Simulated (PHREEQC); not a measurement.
NH3 is added in steps, without added water, to 1 kg of water holding 0.18 mol NH4HF2, 0.011 mol (NH4)2SiF6 and 0.02 mol H2SO4, at 20 °C. Oxygen alone is held at its pressure in air (log pO2 = -0.68). The system is closed to CO2. Only these solids could form: SiO2(a).

Base run: PHREEQC, ion-association model, wateq4f.dat. Each further column changes one thing. The table gives pH.

```json
[
 {"NH3 added (mol)": "0", "base": "2.94", "0.002 mol/kgw H4SiO4 added": "2.95", "0.017 mol/kgw Na2SiF6 added": "2.93", "NH4HF2 replaced by (NH4)2HPO4 at the same molality": "6.77", "no solid may form": "2.94"},
 {"NH3 added (mol)": "0.2", "base": "4.50", "0.002 mol/kgw H4SiO4 added": "4.72", "0.017 mol/kgw Na2SiF6 added": "4.49", "NH4HF2 replaced by (NH4)2HPO4 at the same molality": "8.94", "no solid may form": "4.50"},
 {"NH3 added (mol)": "0.4", "base": "9.01", "0.002 mol/kgw H4SiO4 added": "9.01", "0.017 mol/kgw Na2SiF6 added": "8.65", "NH4HF2 replaced by (NH4)2HPO4 at the same molality": "9.37", "no solid may form": "9.00"},
 {"NH3 added (mol)": "0.6", "base": "9.40", "0.002 mol/kgw H4SiO4 added": "9.40", "0.017 mol/kgw Na2SiF6 added": "9.24", "NH4HF2 replaced by (NH4)2HPO4 at the same molality": "9.58", "no solid may form": "9.40"},
 {"NH3 added (mol)": "0.8", "base": "9.60", "0.002 mol/kgw H4SiO4 added": "9.60", "0.017 mol/kgw Na2SiF6 added": "9.48", "NH4HF2 replaced by (NH4)2HPO4 at the same molality": "9.72", "no solid may form": "9.60"},
 {"NH3 added (mol)": "1", "base": "9.74", "0.002 mol/kgw H4SiO4 added": "9.74", "0.017 mol/kgw Na2SiF6 added": "9.64", "NH4HF2 replaced by (NH4)2HPO4 at the same molality": "9.82", "no solid may form": "9.73"},
 {"NH3 added (mol)": "1.2", "base": "9.85", "0.002 mol/kgw H4SiO4 added": "9.85", "0.017 mol/kgw Na2SiF6 added": "9.75", "NH4HF2 replaced by (NH4)2HPO4 at the same molality": "9.91", "no solid may form": "9.84"},
 {"NH3 added (mol)": "1.4", "base": "9.93", "0.002 mol/kgw H4SiO4 added": "9.93", "0.017 mol/kgw Na2SiF6 added": "9.84", "NH4HF2 replaced by (NH4)2HPO4 at the same molality": "9.98", "no solid may form": "9.92"},
 {"NH3 added (mol)": "1.6", "base": "10.00", "0.002 mol/kgw H4SiO4 added": "10.00", "0.017 mol/kgw Na2SiF6 added": "9.91", "NH4HF2 replaced by (NH4)2HPO4 at the same molality": "10.04", "no solid may form": "9.99"}
]
```

wateq4f.dat counts part of the HF as a dimer, H2F2, which phreeqc.dat doesn't know; its constant is uncertain. SiF6-2 is the database's only silicon fluoride. H3PO4, which wateq4f.dat lacks, is added to it with the constant of phreeqc.dat. In at least one series the solution becomes supersaturated in solids that the run did not let form, among them SiO2(a). Solids allowed in the column '0.017 mol/kgw Na2SiF6 added': SiO2(a), Mirabilite.
